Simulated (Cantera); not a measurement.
What does this Cantera script print?

```python
import numpy as np
import cantera as ct

gas_names = """
    CL Ca CL2
""".split()
cond_names = """
    Ca(a) Ca(b) Ca(L) CaCL2(s) CaCL2(L)
""".split()


# ... load() reads the species with a 1 bar reference pressure and builds the phases ...
species = {s.name: s for s in load("nasa_gas.yaml", gas_names) + load("nasa_condensed.yaml", cond_names)}
# Each term lists the table entries of one substance; the one whose range holds T is used.
reactions = {
    'Ca + 2 Cl(g) = CaCl2':
        [(-1, ['Ca(a)', 'Ca(b)', 'Ca(L)']), (-2, ['CL']), (1, ['CaCL2(s)', 'CaCL2(L)'])],
    'CaCl2 = 2 Cl(g) + Ca(g)':
        [(-1, ['CaCL2(s)', 'CaCL2(L)']), (2, ['CL']), (1, ['Ca'])],
    'CaCl2 = Ca(g) + Cl2(g)':
        [(-1, ['CaCL2(s)', 'CaCL2(L)']), (1, ['Ca']), (1, ['CL2'])],
}


def pick(names, T):
    return next(species[n] for n in names if species[n].thermo.min_temp <= T <= species[n].thermo.max_temp)


results = []
for label, terms in reactions.items():
    print(label)
    print("     T/K   dH/kJ  dS/(J/K)   dG/kJ   log10 K")
    for T in [1198, 1223, 1248, 1273, 1298]:
        used = [(nu, pick(names, T)) for nu, names in terms]
        dH = sum(nu * s.thermo.h(T) for nu, s in used) / 1e6
        dS = sum(nu * s.thermo.s(T) for nu, s in used) / 1e3
        dG = dH - T * dS / 1e3
        logK = -dG * 1e6 / (ct.gas_constant * T * np.log(10))
        results.append((label, T, dH, dS, dG, logK, [s.name for _, s in used]))
        print(f"{T:8g} {dH:8.1f} {dS:8.1f} {dG:8.1f} {logK:8.2f}")
```

Result:

```
Ca + 2 Cl(g) = CaCl2
     T/K   dH/kJ  dS/(J/K)   dG/kJ   log10 K
    1198  -1012.5   -241.8   -722.9    31.52
    1223  -1012.0   -241.3   -716.9    30.62
    1248  -1011.5   -240.9   -710.8    29.75
    1273  -1011.0   -240.5   -704.8    28.92
    1298  -1010.5   -240.1   -698.8    28.12
CaCl2 = 2 Cl(g) + Ca(g)
     T/K   dH/kJ  dS/(J/K)   dG/kJ   log10 K
    1198   1171.7    332.5    773.4   -33.72
    1223   1170.7    331.7    765.1   -32.68
    1248   1169.8    330.9    756.8   -31.68
    1273   1168.8    330.2    748.5   -30.71
    1298   1167.9    329.4    740.3   -29.79
CaCl2 = Ca(g) + Cl2(g)
     T/K   dH/kJ  dS/(J/K)   dG/kJ   log10 K
    1198    921.7    213.2    666.3   -29.05
    1223    920.6    212.2    661.0   -28.23
    1248    919.5    211.4    655.7   -27.44
    1273    918.3    210.5    650.4   -26.69
    1298    917.2    209.6    645.2   -25.96
```

Cantera with NASA thermochemical tables; ideal gases at 1 bar, condensed phases pure. Condensed species are held in their standard states even where they would react or evaporate.
